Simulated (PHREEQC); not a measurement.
1.1 g of hydrous ferric oxide (600 m²/g; 0.2 weak and 0.005 strong sites per Fe, Dzombak-Morel constants, diffuse double layer) in 1 kg of water with 0.1 mol/kgw of an inert sodium salt and 3.1 mmol/kgw MgCl2 and 0.19 mmol/kgw Ag2SO4, at 25 °C; the pH is set by adding NaOH or the inert anion's acid. Oxygen is held at 0.21 atm. No CO2 enters from the air. No solid was allowed to form.

Base run: PHREEQC, ion-association model, wateq4f.dat. Each further column changes one thing. The table gives Ag sorbed (%).

```
pH    base  no electrostatic term (-no_edl)  background salt from 0.1 to 0.01 mol/kgw  oxide from 1.1 to 5.5 g/kgw  0.0044 mol/kgw NiCl2 added
----  ----  -------------------------------  ----------------------------------------  ---------------------------  --------------------------
4      0.0                              0.0                                       0.0                          0.1                         0.0
4.5    0.1                              0.0                                       0.1                          0.3                         0.0
5      0.3                              0.0                                       0.4                          1.6                         0.0
6      3.7                              0.4                                       3.7                         17.3                         0.0
6.5    8.4                              3.0                                       8.1                         34.9                         0.1
7     13.1                             10.2                                      12.7                         53.1                         0.1
7.5   16.4                             15.5                                      16.0                         67.6                         0.2
8.5   21.2                             20.1                                      19.9                         85.5                         0.2
9     22.5                             21.5                                      20.8                         92.1                         0.2
9.5   23.1                             22.2                                      21.1                         96.4                         0.3
10    23.3                             22.6                                       ___                         98.5                         ___
11    23.9                             23.3                                      21.9                         99.7                         ___
11.5  24.8                             24.5                                       ___                          ___                        13.2
12    26.2                             26.4                                      24.6                         99.9                        19.0
```

Problem. Complete the blanks.

Solution. 
- 10, background salt from 0.1 to 0.01 mol/kgw: 21.3
- 10, 0.0044 mol/kgw NiCl2 added: 0.5
- 11, 0.0044 mol/kgw NiCl2 added: 4.2
- 11.5, background salt from 0.1 to 0.01 mol/kgw: 22.9
- 11.5, oxide from 1.1 to 5.5 g/kgw: 99.8

In at least one series the solution becomes supersaturated in solids that the run did not let form, among them Brucite, Cerargyrite, Ag2O.
